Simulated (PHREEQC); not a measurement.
## Arsenic or selenium liquor (model solution)

Dissolve 0.0012 mol/kgw H3AsO3, 0.0014 mol/kgw H3PO4 and 0.1 mol/kgw CaCl2 at 7.5 °C. Closed to the air; pH follows from the charge balance.

Computed with PHREEQC (ion-association model, wateq4f.dat).

- pH = 2.98
- ionic strength = 0.300 mol/kgw
- total alkalinity = -1.40 meq/kg

```json
[
 {"species": "Cl-", "molality": "0.200", "activity": "0.138", "log γ": "-0.163"},
 {"species": "Ca+2", "molality": "0.0995", "activity": "0.0297", "log γ": "-0.525"},
 {"species": "H+", "molality": "0.00133", "activity": "0.00104", "log γ": "-0.104"},
 {"species": "H3AsO3", "molality": "0.00120", "activity": "0.00128", "log γ": "0.030"},
 {"species": "H2PO4-", "molality": "0.000866", "activity": "0.000630", "log γ": "-0.138"},
 {"species": "CaH2PO4+", "molality": "0.000461", "activity": "0.000335", "log γ": "-0.138"},
 {"species": "H3PO4", "molality": "7.24e-5", "activity": "7.76e-5", "log γ": "0.030"},
 {"species": "H4AsO3+", "molality": "8.98e-7", "activity": "6.65e-7", "log γ": "-0.131"},
 {"species": "CaHPO4", "molality": "3.63e-7", "activity": "3.89e-7", "log γ": "0.030"},
 {"species": "HPO4-2", "molality": "1.27e-7", "activity": "3.38e-8", "log γ": "-0.575"}
]
```

This is a speciation only: nothing precipitates in the calculation. Species that the database lacks are ignored. H3PO4, which wateq4f.dat lacks, is added to it with the constant of phreeqc.dat. Constants without temperature data keep their 25 °C values here.
